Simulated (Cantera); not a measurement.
What does this Cantera script print?

```python
import numpy as np
import cantera as ct

gas = ct.Solution("gri30.yaml")
gas.TPX = 1423, 101325, {'C2H6': 0.0059, 'O2': 0.0029, 'N2': 1}
reactor = ct.IdealGasConstPressureReactor(gas, energy="off", clone=False)
net = ct.ReactorNet([reactor])
net.rtol, net.atol = 1e-08, 1e-18
show = ['C2H6', 'O2', 'C2H', 'H2O', 'HCN', 'H2O2']
times = np.geomspace(1e-06, 10, 10)

steps = ct.SolutionArray(gas, extra=["t"])
rows = []
print(f"{'t/s':>10s}{'T/K':>9s}{'P/Pa':>11s}" + "".join(f"{s:>11s}" for s in show))
for t in times:
    while net.time < t:
        t_next = net.step()
        steps.append(gas.state, t=t_next)
    rows.append([np.interp(t, steps.t, y) for y in (steps.T, steps.P, *steps(*show).X.T)])
    print(f"{t:10.3e}{rows[-1][0]:9.1f}{rows[-1][1]:11.4g}" + "".join(f"{x:11.3e}" for x in rows[-1][2:]))
rate = np.gradient(steps.T, steps.t)
print("integrator steps:", len(steps.t))
if steps.T.max() > steps.T[0] + 200:
    print(f"time of steepest temperature rise: {steps.t[rate.argmax()]:.4e} s")
gas.TPX = 1423, 101325, {'C2H6': 0.0059, 'O2': 0.0029, 'N2': 1}
gas.equilibrate("TP")
print(f"equilibrium (TP): T = {gas.T:.1f} K  " + "  ".join(f"{s} {gas[s].X[0]:.3e}" for s in show))
```

It prints:

```
       t/s      T/K       P/Pa       C2H6         O2        C2H        H2O        HCN       H2O2
 1.000e-06   1423.0  1.013e+05  5.848e-03  2.875e-03  9.091e-26  1.172e-11  1.314e-18  2.053e-21
 5.995e-06   1423.0  1.013e+05  5.843e-03  2.875e-03  3.760e-21  2.128e-09  1.176e-16  5.363e-17
 3.594e-05   1423.0  1.013e+05  5.804e-03  2.874e-03  1.469e-15  4.572e-07  8.608e-13  3.139e-12
 2.154e-04   1423.0  1.013e+05  4.938e-03  2.831e-03  1.276e-10  5.484e-05  3.958e-09  1.722e-09
 1.292e-03   1423.0  1.013e+05  7.407e-04  2.164e-03  9.800e-09  6.529e-04  9.793e-08  5.016e-09
 7.743e-03   1423.0  1.013e+05  1.477e-05  5.336e-04  7.515e-09  1.909e-03  6.782e-07  4.980e-10
 4.642e-02   1423.0  1.013e+05  2.888e-06  1.167e-04  1.831e-09  2.301e-03  7.764e-07  7.232e-11
 2.783e-01   1423.0  1.013e+05  3.922e-07  1.515e-05  4.797e-10  2.390e-03  7.873e-07  5.336e-12
 1.668e+00   1423.0  1.013e+05  1.553e-07  1.351e-07  2.881e-10  2.371e-03  7.898e-07  3.595e-14
 1.000e+01   1423.0  1.013e+05  1.215e-07  3.606e-15  2.860e-10  2.239e-03  7.941e-07  4.145e-17
integrator steps: 1916
equilibrium (TP): T = 1423.0 K  C2H6 3.152e-10  O2 4.161e-26  C2H 9.331e-12  H2O 4.562e-09  HCN 5.522e-03  H2O2 1.217e-28
```

Computed with Cantera and GRI-Mech 3.0 (53 species, 325 reactions). GRI-Mech 3.0 stops at C3 and has no aromatics, soot or wall deposition, so with more carbon than oxygen in the feed, carbon stays in small species such as C2H2 where larger ones or solid carbon would form.
